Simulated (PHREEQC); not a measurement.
Part of a PHREEQC output (ion-association model, wateq4f.dat) (species under 1e-09 mol/kgw left out):

```
Initial solution 1.

-----------------------------Solution composition------------------------------

	Elements           Molality       Moles

	Ag                5.800e-02   5.800e-02
	Cu(2)             4.100e-03   4.100e-03
	N(5)              6.628e-02   6.628e-02
	Na                7.500e-05   7.500e-05

----------------------------Description of solution----------------------------

                                       pH  =   5.117      Charge balance
                                       pe  =   4.000
                        Activity of water  =   0.998
                 Ionic strength (mol/kgw)  =   6.919e-02
                       Mass of water (kg)  =   1.000e+00
                 Total alkalinity (eq/kg)  =   6.656e-14
                       Temperature (°C)  =  16.00
                  Electrical balance (eq)  =   1.151e-13
 Percent error, 100*(Cat-|An|)/(Cat+|An|)  =   0.00
                               Iterations  =  10
                                  Total H  = 1.110125e+02
                                  Total O  = 5.570505e+01

----------------------------Distribution of species----------------------------

                                               Log       Log       Log    mole V
   Species          Molality    Activity  Molality  Activity     Gamma  cm³/mol

   H+              9.062e-06   7.634e-06    -5.043    -5.117    -0.074      0.00
   H2O             5.551e+01   9.978e-01     1.744    -0.001     0.000     18.04
Ag            5.800e-02
   Ag+             5.682e-02   4.574e-02    -1.245    -1.340    -0.094     (0)
   AgNO3           1.180e-03   1.199e-03    -2.928    -2.921     0.007     (0)
   AgOH            5.884e-09   5.979e-09    -8.230    -8.223     0.007     (0)
Cu(2)         4.100e-03
   Cu+2            4.092e-03   1.833e-03    -2.388    -2.737    -0.349     (0)
   CuOH+           3.005e-06   2.396e-06    -5.522    -5.620    -0.098     (0)
   Cu2(OH)2+2      2.381e-06   9.998e-07    -5.623    -6.000    -0.377     (0)
   Cu(OH)2         6.440e-07   6.544e-07    -6.191    -6.184     0.007     (0)
N(5)          6.628e-02
   NO3-            6.510e-02   5.111e-02    -1.186    -1.292    -0.105     (0)
   AgNO3           1.180e-03   1.199e-03    -2.928    -2.921     0.007     (0)
Na            7.500e-05
   Na+             7.500e-05   6.052e-05    -4.125    -4.218    -0.093     (0)

------------------------------Saturation indices-------------------------------

  Phase               SI** log IAP   log K(289 K,   1 atm)

  Ag2O             -5.26      7.55   12.82  Ag2O
  AgMetal           8.75     -5.34  -14.09  Ag
  Cu(OH)2          -1.49      7.50    8.99  Cu(OH)2
  Cu2(OH)3NO3      -1.05      8.58    9.64  Cu2(OH)3NO3
  H2(g)           -18.23    -21.34   -3.11  H2
  H2O(g)           -1.75     -0.00    1.75  H2O
  O2(g)           -49.87    -52.69   -2.82  O2
  Tenorite         -0.47      7.50    7.97  CuO

**For a gas, SI = log10(fugacity). Fugacity = pressure * phi / 1 atm.
  For ideal gases, phi = 1.
```

What share of the Ag does its main species hold, and what mean charge does dissolved Ag carry?

Ag+ holds 98 % of the Ag; over all its species the charge per Ag is 0.98.

This is a speciation only: nothing precipitates in the calculation. Rows of some solids may be left out of the saturation table. The pe isn't typed and stays at its default of 4, so the indices of metals, sulfur and redox gases mean little. Solids whose constants lack an enthalpy keep their 25 °C log K in the table.
